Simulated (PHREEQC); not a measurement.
2.1 mol of Quartz (SiO2) reacts with 1 kg of water at 60 °C by the database's rate law, with 1.2 m² per mol, salt factor 1. O2 is buffered at 0.21 atm. The system is closed to CO2. Nothing may precipitate in this run.

Base run: PHREEQC, ion-association model, phreeqc.dat. Each further column changes one thing. The table gives dissolved Si (mol/kgw).

```csv
time (s),base,surface area ten times larger,temperature from 60 to 75 °C
40000,9.28e-8,9.27e-7,3.76e-7
100000,2.32e-7,2.31e-6,[?]
252000,5.84e-7,5.79e-6,2.36e-6
634000,1.47e-6,1.44e-5,5.92e-6
1590000,3.67e-6,3.47e-5,1.47e-5
2520000,5.79e-6,5.32e-5,[?]
6340000,1.44e-5,[?],[?]
1.59e7,3.47e-5,0.000213,0.000127
4.00e7,7.99e-5,0.000289,[?]
```

Complete the blanks.


- 100000, temperature from 60 to 75 °C: 9.40e-7
- 2520000, temperature from 60 to 75 °C: 2.31e-5
- 6340000, surface area ten times larger: 0.000117
- 6340000, temperature from 60 to 75 °C: 5.58e-5
- 4.00e7, temperature from 60 to 75 °C: 0.000254

Constants without temperature data keep their 25 °C values here.
